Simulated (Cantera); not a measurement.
**Premixed flame**

A freely propagating, adiabatic, planar premixed flame of C₂H₆ : O₂ : N₂ = 1 : 3.5 : 12.2 (molar parts), equivalence ratio 1.0, unburnt at 600 K and 2.10 bar; mixture-averaged transport, grid criteria slope 0.08 and curve 0.16, no radiation.

Detailed kinetics in Cantera: GRI-Mech 3.0 (53 species, 325 reactions). Burning velocities carry a grid error of a few per cent, more on coarse grids.

| z (mm) | T (K) | u (m/s) | x C₂H₆ | x O₂ | x CO | x CH₃ | x NO | x OH |
|---|---|---|---|---|---|---|---|---|
| -0.428 | 600 | 1.34 | 0.0598 | 0.209 | 3.88e-6 | <1e-8 | <1e-8 | <1e-8 |
| -0.285 | 602 | 1.35 | 0.0597 | 0.209 | 4.85e-5 | <1e-8 | <1e-8 | <1e-8 |
| -0.214 | 607 | 1.36 | 0.0595 | 0.208 | 0.000235 | 2.59e-8 | 1.45e-8 | <1e-8 |
| -0.143 | 652 | 1.48 | 0.0582 | 0.203 | 0.00181 | 6.89e-7 | 1.32e-7 | 3.41e-8 |
| -0.0713 | 998 | 2.31 | 0.0437 | 0.169 | 0.0162 | 0.000251 | 2.10e-6 | 2.51e-5 |
| -0.0356 | 1422 | 3.37 | 0.0198 | 0.125 | 0.0380 | 0.00232 | 6.11e-6 | 0.000286 |
| 0 | 1838 | 4.45 | 0.00148 | 0.0747 | 0.0629 | 0.00262 | 1.33e-5 | 0.00264 |
| 0.0356 | 2022 | 4.91 | 6.38e-6 | 0.0443 | 0.0656 | 0.000278 | 2.34e-5 | 0.00753 |
| 0.0713 | 2081 | 5.03 | <1e-8 | 0.0324 | 0.0562 | 1.44e-5 | 3.15e-5 | 0.0103 |
| 0.143 | 2146 | 5.15 | <1e-8 | 0.0253 | 0.0441 | 4.17e-8 | 4.11e-5 | 0.0115 |
| 0.285 | 2227 | 5.31 | <1e-8 | 0.0214 | 0.0368 | <1e-8 | 5.53e-5 | 0.0113 |
| 0.570 | 2317 | 5.49 | <1e-8 | 0.0180 | 0.0323 | <1e-8 | 8.18e-5 | 0.0103 |
| 1.14 | 2398 | 5.65 | <1e-8 | 0.0147 | 0.0276 | <1e-8 | 0.000131 | 0.00891 |
x: mole fraction of selected species; z is measured from the peak of heat release.

```
Quantity                    Result
------------------------  --------
laminar burning velocity  134 cm/s
thermal thickness         0.143 mm
peak x(CO)                  0.0674
peak x(CH₃)                0.00350
peak x(OH)                  0.0115
grid points                    153
```
